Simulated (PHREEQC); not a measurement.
PHREEQC input (ion-association model, wateq4f.dat):

```
SOLUTION 1
  temp 25
  units mol/kgw
  pH 7 charge
  Br 0.0037
  Li 0.0037
END
```

Output (species under 1e-08 mol/kgw left out):

```
Initial solution 1.

-----------------------------Solution composition------------------------------

	Elements           Molality       Moles

	Br                3.700e-03   3.700e-03
	Li                3.700e-03   3.700e-03

----------------------------Description of solution----------------------------

                                       pH  =   6.998      Charge balance
                                       pe  =   4.000
                        Activity of water  =   1.000
                 Ionic strength (mol/kgw)  =   3.700e-03
                       Mass of water (kg)  =   1.000e+00
                 Total alkalinity (eq/kg)  =  -1.335e-19
                       Temperature (°C)  =  25.00
                  Electrical balance (eq)  =  -3.108e-14
 Percent error, 100*(Cat-|An|)/(Cat+|An|)  =  -0.00
                               Iterations  =   3
                                  Total H  = 1.110124e+02
                                  Total O  = 5.550622e+01

----------------------------Distribution of species----------------------------

                                               Log       Log       Log    mole V
   Species          Molality    Activity  Molality  Activity     Gamma  cm³/mol

   H+              1.066e-07   1.004e-07    -6.972    -6.998    -0.026      0.00
   OH-             1.066e-07   9.974e-08    -6.972    -7.001    -0.029     (0)
   H2O             5.551e+01   9.999e-01     1.744    -0.000     0.000     18.07
Br            3.700e-03
   Br-             3.700e-03   3.464e-03    -2.432    -2.460    -0.029     (0)
Li            3.700e-03
   Li+             3.700e-03   3.471e-03    -2.432    -2.460    -0.028     (0)

------------------------------Saturation indices-------------------------------

  Phase               SI** log IAP   log K(298 K,   1 atm)

  H2(g)           -22.00    -25.15   -3.15  H2
  H2O(g)           -1.51     -0.00    1.51  H2O
  O2(g)           -39.19    -42.09   -2.89  O2

**For a gas, SI = log10(fugacity). Fugacity = pressure * phi / 1 atm.
  For ideal gases, phi = 1.
```

Precipitation was switched off in this run. Species that the database lacks are ignored. Rows of some solids may be left out of the saturation table. The pe isn't typed and stays at its default of 4, so the indices of metals, sulfur and redox gases mean little.
